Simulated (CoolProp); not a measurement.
Values from CoolProp's reference Helmholtz-energy equation of state, Akasaka 2012.

Task: Give the vapour pressure (bar), liquid density (kg/m³), vapour density (kg/m³) of saturated CF3OCH3 (HFE-143m) at -25.45 °C.

Result: 
```
T (°C)  p (bar)  liquid density (kg/m³)  vapour density (kg/m³)
------  -------  ----------------------  ----------------------
-25.45    0.933                    1240                    4.76
```
